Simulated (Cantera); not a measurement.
A perfectly stirred reactor is fed with C2H6 : O2 : N2 = 0.0074 : 0.0065 : 1 (molar parts), at 65000 Pa; it is held at 1550 K, and followed from long to short residence time.

Detailed kinetics in Cantera: GRI-Mech 3.0 (53 species, 325 reactions).

Problem. What does this change do: N2 1 to 1.5 parts?

Solution. 
| quantity | before | after |
|---|---|---|
| x(C2H6) at τ = 0.550 s | 1.05e-5 | 7.83e-6 |
| x(O2) at τ = 0.550 s | 0.000136 | 0.000108 |
| x(HCN) at τ = 0.550 s | 8.40e-6 | 1.08e-5 |
| x(H2) at τ = 0.550 s | 0.0101 | 0.00676 |
| x(H) at τ = 0.550 s | 1.86e-5 | 1.56e-5 |
| x(C2H6) at τ = 35.0 ms | 5.78e-5 | 4.29e-5 |
| x(O2) at τ = 35.0 ms | 0.000549 | 0.000420 |
| x(HCN) at τ = 35.0 ms | 1.33e-5 | 1.62e-5 |
| x(H2) at τ = 35.0 ms | 0.0101 | 0.00684 |
| x(H) at τ = 35.0 ms | 5.84e-5 | 5.04e-5 |
